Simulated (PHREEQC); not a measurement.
# Arsenic or selenium liquor: speciation

Consider water at 25 °C with 0.0097 mol NaAsO2 and 0.00026 mol ZnSO4 per kg of water. Closed to the air; pH follows from the charge balance.

The numbers come from PHREEQC with the ion-association model, wateq4f.dat.

```json
{
 "pH": "10.21",
 "ionic_strength": "0.00995 mol/kgw",
 "total_alkalinity": "9.70 meq/kg"
}
```

```json
[
 {"species": "Na+", "molality": "0.00969", "activity": "0.00875", "log γ": "-0.044"},
 {"species": "H2AsO3-", "molality": "0.00899", "activity": "0.00811", "log γ": "-0.045"},
 {"species": "H3AsO3", "molality": "0.000711", "activity": "0.000713", "log γ": "0.001"},
 {"species": "SO4-2", "molality": "0.000252", "activity": "0.000168", "log γ": "-0.175"},
 {"species": "Zn(OH)2", "molality": "0.000245", "activity": "0.000245", "log γ": "0.001"},
 {"species": "OH-", "molality": "0.000179", "activity": "0.000161", "log γ": "-0.046"},
 {"species": "Zn(OH)3-", "molality": "1.38e-5", "activity": "1.24e-5", "log γ": "-0.045"},
 {"species": "NaSO4-", "molality": "8.15e-6", "activity": "7.38e-6", "log γ": "-0.043"},
 {"species": "ZnOH+", "molality": "1.47e-6", "activity": "1.33e-6", "log γ": "-0.045"}
]
```

This is a speciation only: nothing precipitates in the calculation. The solution is supersaturated, for example in Zn(OH)2-e, Zn(OH)2-a, so a real one may precipitate; this is no full list.
